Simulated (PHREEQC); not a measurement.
A made-up water analysis in mg/kgw, 8.2 °C, pH 3.81, pe 10.9:

```json
[
 {"constituent": "Na", "mg/kgw": "3.97"},
 {"constituent": "K", "mg/kgw": "58.6"},
 {"constituent": "Ca", "mg/kgw": "80.2"},
 {"constituent": "Mg", "mg/kgw": "15.4"},
 {"constituent": "Cl", "mg/kgw": "21.5"},
 {"constituent": "S(6) as SO4", "mg/kgw": "318"},
 {"constituent": "Mn(2)", "mg/kgw": "1.02"},
 {"constituent": "Cu(2)", "mg/kgw": "1.21"},
 {"constituent": "Pb", "mg/kgw": "2.97"},
 {"constituent": "Ba", "mg/kgw": "0.241"}
]
```

Valence states are taken as typed.

The numbers come from PHREEQC with the ion-association model, phreeqc.dat.

Task: The ionic strength comes out as 0.0114 mol/kgw. What activity coefficients do K+, HSO4-, Na+, Mn+2, Cu+2 get?

Result: K+ 0.90, HSO4- 0.90, Na+ 0.90, Mn+2 0.67, Cu+2 0.67.

No solid was allowed to form. Examples of supersaturated solids here: Barite. Others may be too. Constants without temperature data keep their 25 °C values here.
